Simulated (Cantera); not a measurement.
**Thermodynamics of carbon deposition, reforming and gasification, feed CH3OH + NH3**

Charge: 1 mol CH3OH, 0.91 mol NH3, at 133 Pa.

These are equilibrium values from Cantera (NASA tables, ideal gas, pure condensed phases), not measurements of a reactor. Candidate condensed phases: C, C6H6, C7H8, C8H18, H2O; 136 gas species. The numbers say what is thermodynamically allowed, not how fast it happens.

From 1852 °C to 2552 °C nothing is condensed. The main C-bearing gas is CO throughout.

| T (°C) | log p H | log p H2 | log p CO | log p N2 | log p N | log p HCN | log p H2O | log p O |
|---|---|---|---|---|---|---|---|---|
| 1852 | -3.98 | -3.08 | -3.58 | -3.92 | -10.27 | -7.95 | -7.96 | -10.82 |
| 1952 | -3.74 | -3.11 | -3.59 | -3.93 | -9.74 | -7.99 | -7.99 | -10.26 |
| 2052 | -3.54 | -3.16 | -3.61 | -3.95 | -9.27 | -8.04 | -8.05 | -9.75 |
| 2152 | -3.37 | -3.25 | -3.63 | -3.98 | -8.83 | -8.10 | -8.15 | -9.30 |
| 2252 | -3.23 | -3.36 | -3.67 | -4.01 | -8.44 | -8.17 | -8.30 | -8.90 |
| 2352 | -3.13 | -3.52 | -3.70 | -4.04 | -8.08 | -8.24 | -8.52 | -8.56 |
| 2452 | -3.06 | -3.71 | -3.73 | -4.07 | -7.74 | -8.28 | -8.81 | -8.29 |
| 2552 | -3.02 | -3.94 | -3.75 | -4.09 | -7.42 | -8.33 | -9.14 | -8.04 |
log p: log10 of the partial pressure in bar; nothing condenses.
